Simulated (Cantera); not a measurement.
# Premixed flame

A freely propagating, adiabatic, planar premixed flame of 6.70 % C2H6, 19.6 % O2, 73.7 % N2, equivalence ratio 1.2, unburnt at 698 K and 9.87 atm; mixture-averaged transport, grid criteria slope 0.08 and curve 0.16, no radiation.

Computed with Cantera and GRI-Mech 3.0 (53 species, 325 reactions). Burning velocities carry a grid error of a few per cent, more on coarse grids.

```json
[
 {"z (mm)": "-0.119", "T (K)": "698", "u (m/s)": "1.09", "x C2H6": "0.0669", "x O2": "0.195", "x H2": "0.00195", "x CO2": "8.97e-7", "x HCN": "<1e-8", "x HCO": "<1e-8"},
 {"z (mm)": "-0.0793", "T (K)": "702", "u (m/s)": "1.10", "x C2H6": "0.0666", "x O2": "0.194", "x H2": "0.00503", "x CO2": "1.34e-5", "x HCN": "1.10e-8", "x HCO": "<1e-8"},
 {"z (mm)": "-0.0595", "T (K)": "714", "u (m/s)": "1.12", "x C2H6": "0.0662", "x O2": "0.192", "x H2": "0.00835", "x CO2": "7.17e-5", "x HCN": "5.62e-8", "x HCO": "<1e-8"},
 {"z (mm)": "-0.0396", "T (K)": "789", "u (m/s)": "1.25", "x C2H6": "0.0635", "x O2": "0.184", "x H2": "0.0143", "x CO2": "0.000605", "x HCN": "4.39e-7", "x HCO": "<1e-8"},
 {"z (mm)": "-0.0198", "T (K)": "1185", "u (m/s)": "1.94", "x C2H6": "0.0429", "x O2": "0.141", "x H2": "0.0234", "x CO2": "0.00560", "x HCN": "3.63e-6", "x HCO": "5.84e-7"},
 {"z (mm)": "-0.00991", "T (K)": "1596", "u (m/s)": "2.67", "x C2H6": "0.0164", "x O2": "0.0954", "x H2": "0.0281", "x CO2": "0.0137", "x HCN": "8.57e-6", "x HCO": "1.97e-5"},
 {"z (mm)": "0", "T (K)": "1989", "u (m/s)": "3.39", "x C2H6": "0.000931", "x O2": "0.0481", "x H2": "0.0289", "x CO2": "0.0269", "x HCN": "1.72e-5", "x HCO": "4.98e-5"},
 {"z (mm)": "0.00991", "T (K)": "2193", "u (m/s)": "3.74", "x C2H6": "4.15e-6", "x O2": "0.0207", "x H2": "0.0253", "x CO2": "0.0411", "x HCN": "2.14e-5", "x HCO": "2.19e-5"},
 {"z (mm)": "0.0198", "T (K)": "2270", "u (m/s)": "3.86", "x C2H6": "1.44e-8", "x O2": "0.00993", "x H2": "0.0230", "x CO2": "0.0522", "x HCN": "1.46e-5", "x HCO": "4.30e-6"},
 {"z (mm)": "0.0396", "T (K)": "2337", "u (m/s)": "3.95", "x C2H6": "<1e-8", "x O2": "0.00415", "x H2": "0.0223", "x CO2": "0.0627", "x HCN": "4.18e-6", "x HCO": "5.41e-7"},
 {"z (mm)": "0.0793", "T (K)": "2397", "u (m/s)": "4.03", "x C2H6": "<1e-8", "x O2": "0.00195", "x H2": "0.0222", "x CO2": "0.0676", "x HCN": "5.52e-7", "x HCO": "3.15e-7"},
 {"z (mm)": "0.159", "T (K)": "2441", "u (m/s)": "4.10", "x C2H6": "<1e-8", "x O2": "0.000858", "x H2": "0.0217", "x CO2": "0.0691", "x HCN": "4.57e-8", "x HCO": "1.88e-7"},
 {"z (mm)": "0.317", "T (K)": "2464", "u (m/s)": "4.13", "x C2H6": "<1e-8", "x O2": "0.000360", "x H2": "0.0213", "x CO2": "0.0698", "x HCN": "<1e-8", "x HCO": "1.18e-7"}
]
```
x: mole fraction of selected species; z is measured from the peak of heat release.

| Quantity | Value |
|---|---|
| laminar burning velocity | 109 cm/s |
| thermal thickness | 0.0396 mm |
| peak x(H2) | 0.0293 |
| peak x(HCN) | 2.17e-5 |
| peak x(HCO) | 5.05e-5 |
| grid points | 157 |
